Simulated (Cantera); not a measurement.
**Adiabatic ignition**

An adiabatic, constant-volume homogeneous reactor starts with 10.1 % C2H4, 18.9 % O2, 71.0 % N2, equivalence ratio 1.6, at 1375 K and 1350 Torr.

Cantera simulation using GRI-Mech 3.0 (53 species, 325 reactions); the numbers are that mechanism's predictions, not measurements. GRI-Mech 3.0 was tuned for natural gas; its chemistry of ethylene as a main component is partial and can be far from experiment. Above 3000 K some thermodynamic fits are extrapolated.

```tsv
t (s)	T (K)	P (bar)	x C2H4	x O2	x H2O2	x H2O	x CH2O	x CH4	x HO2
1.00e-6	1375	1.80	0.101	0.189	<1e-12	4.80e-11	8.50e-11	<1e-12	2.06e-10
3.83e-6	1375	1.80	0.101	0.189	<1e-12	1.41e-9	1.49e-9	6.61e-11	4.18e-9
1.47e-5	1375	1.80	0.101	0.189	5.17e-11	2.71e-7	2.60e-7	2.31e-8	7.44e-7
5.62e-5	3093	4.63	<1e-12	0.00250	2.09e-7	0.0982	1.55e-8	2.49e-12	2.63e-6
0.000215	3089	4.62	<1e-12	0.00212	1.92e-7	0.0980	1.62e-8	3.02e-12	2.29e-6
0.000825	3088	4.62	<1e-12	0.00210	1.90e-7	0.0979	1.62e-8	3.05e-12	2.27e-6
0.00316	3088	4.62	<1e-12	0.00210	1.90e-7	0.0979	1.62e-8	3.05e-12	2.27e-6
0.0121	3088	4.62	<1e-12	0.00210	1.90e-7	0.0979	1.62e-8	3.05e-12	2.27e-6
0.0464	3088	4.62	<1e-12	0.00210	1.90e-7	0.0979	1.62e-8	3.05e-12	2.27e-6
0.178	3088	4.62	<1e-12	0.00210	1.90e-7	0.0979	1.62e-8	3.05e-12	2.27e-6
0.681	3088	4.62	<1e-12	0.00210	1.90e-7	0.0979	1.62e-8	3.05e-12	2.27e-6
2.61	3088	4.62	<1e-12	0.00210	1.90e-7	0.0979	1.62e-8	3.05e-12	2.27e-6
10.0	3088	4.62	<1e-12	0.00210	1.90e-7	0.0979	1.62e-8	3.05e-12	2.27e-6
```
x: mole fraction; the columns are a selection and need not sum to one.

The time of steepest temperature rise is 36.7 µs and the temperature at 10.0 s is 3088 K. The equilibrium temperature comes out as 3088 K. The x(C2H4) at 10.0 s is <1e-12 (gas-phase equilibrium <1e-12). The x(O2) at 10.0 s is 0.00210 (gas-phase equilibrium 0.00210) and the x(H2O2) at 10.0 s comes out as 1.90e-7 (gas-phase equilibrium 1.90e-7).
